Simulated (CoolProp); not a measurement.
The fluid at 375.52 K and 0.141 MPa flows at 1 m/s in a round tube of 4.6 mm bore and 0.25 µm roughness, fully developed (64/Re and Nu = 3.66 if laminar; Colebrook and Gnielinski if turbulent). The same conditions are run with several fluids, on thermodynamics alone (safety and materials aside).

The numbers come from the reference Helmholtz-energy equation of state of each fluid (R143a: Lemmon and Jacobsen 2000; methane: Setzmann 1991; R245fa: Akasaka 2015; normal hydrogen: Leachman 2009; CHF3 (R23): Penoncello 2003) in CoolProp.

Task: Rank R143a, methane, R245fa, normal hydrogen, CHF3 (R23) by Reynolds number, highest first.

Result: R245fa (1900), R143a (1270), CHF3 (R23) (792), methane (246), normal hydrogen (40.1)

```tsv
fluid	Darcy friction factor	pressure drop (Pa/m)	heat-transfer coefficient (W/(m² K))	mass flow (kg/h)
R143a	0.0505	21.1	18.1	0.229
methane	0.260	20.5	36.5	0.0434
R245fa	0.0336	22.6	18.1	0.370
normal hydrogen	1.60	15.8	176	0.00544
CHF3 (R23)	0.0808	27.9	14.2	0.190
```

Transport values come from each fluid's own correlations; those of R143a, R245fa are estimates that may be off by 10 % or more.
